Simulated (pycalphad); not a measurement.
All values are pycalphad results on the COST 507 light-alloy database (1999) (1 atm), not direct measurements. These are 1990s assessments: newer ones move some temperatures and phases.

Q: How does the equilibrium phase assembly of Al-6.79Si-0.25C (at.%) change on cooling from 1850 K to 500 K?

A: 
```tsv
T (K)	phases above	phases below
1776.4	liquid	AL4C3 + liquid
1393.4	AL4C3 + liquid	AL4C3 + AL8SIC7 + liquid
1391.5	AL4C3 + AL8SIC7 + liquid	AL8SIC7 + liquid
889.3	AL8SIC7 + liquid	AL8SIC7 + fcc + liquid
877.7	AL8SIC7 + fcc + liquid	AL4SIC4 + fcc + liquid
850.1	AL4SIC4 + fcc + liquid	AL4SIC4 + diamond (Si) + fcc
698 ± 1	AL4SIC4 + diamond (Si) + fcc	AL8SIC7 + diamond (Si) + fcc
```
Changes were sought between steps of 75 K, so a narrower field can be missed.

Database names, with the compositions (at.%) that they take in these runs: AL4C3: Al 57 C 43; AL8SIC7: Al 50 C 44 Si 6; AL4SIC4: Al 44 C 44 Si 11.
